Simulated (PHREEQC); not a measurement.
PHREEQC input (ion-association model, phreeqc.dat):

```
SOLUTION 1
  temp 25
  units mmol/kgw
  pH 7 charge
  Cl 6.7
  Li 6.7
  C(4) 1 CO2(g) -3.4
END
```

Output (species under 1e-12 mol/kgw left out):

```
Initial solution 1.

-----------------------------Solution composition------------------------------

	Elements           Molality       Moles

	C(4)              1.618e-05   1.618e-05  Equilibrium with CO2(g)
	Cl                6.700e-03   6.700e-03
	Li                6.700e-03   6.700e-03

----------------------------Description of solution----------------------------

                                       pH  =   5.608      Charge balance
                                       pe  =   4.000
    Specific Conductance (µS/cm,  25°C)  = 726
                        Density (g/cm³)  =   0.99721
                               Volume (L)  =   1.00308
                        Activity of water  =   1.000
                 Ionic strength (mol/kgw)  =   6.703e-03
                       Mass of water (kg)  =   1.000e+00
                 Total alkalinity (eq/kg)  =  -1.073e-13
                       Total CO2 (mol/kg)  =   1.618e-05
                       Temperature (°C)  =  25.00
                  Electrical balance (eq)  =   1.073e-13
 Percent error, 100*(Cat-|An|)/(Cat+|An|)  =   0.00
                               Iterations  =   8
                                  Total H  = 1.110124e+02
                                  Total O  = 5.550625e+01

----------------------------Distribution of species----------------------------

                                               Log       Log       Log    mole V
   Species          Molality    Activity  Molality  Activity     Gamma  cm³/mol

   H+              2.663e-06   2.465e-06    -5.575    -5.608    -0.034      0.00
   OH-             4.483e-09   4.106e-09    -8.348    -8.387    -0.038     -4.05
   H2O             5.551e+01   9.998e-01     1.744    -0.000     0.000     18.07
C(4)          1.618e-05
   CO2             1.353e-05   1.355e-05    -4.869    -4.868     0.001     34.43
   HCO3-           2.658e-06   2.444e-06    -5.575    -5.612    -0.036     24.74
   CO3-2           6.507e-11   4.651e-11   -10.187   -10.332    -0.146     -5.08
   (CO2)2          3.363e-12   3.368e-12   -11.473   -11.473     0.001     68.87
Cl            6.700e-03
   Cl-             6.700e-03   6.140e-03    -2.174    -2.212    -0.038     18.12
Li            6.700e-03
   Li+             6.700e-03   6.168e-03    -2.174    -2.210    -0.036     -1.36

------------------------------Saturation indices-------------------------------

  Phase               SI** log IAP   log K(298 K,   1 atm)

  CO2(g)           -3.40     -4.87   -1.47  CO2	 Pressure   0.0 atm, phi 1.000
  H2(g)           -19.27    -22.37   -3.10  H2
  H2O(g)           -1.50     -0.00    1.50  H2O
  O2(g)           -44.75    -47.65   -2.89  O2

**For a gas, SI = log10(fugacity). Fugacity = pressure * phi / 1 atm.
  For ideal gases, phi = 1.
```

Precipitation was switched off in this run. Rows of some solids may be left out of the saturation table. The pe isn't typed and stays at its default of 4, so the indices of metals, sulfur and redox gases mean little.
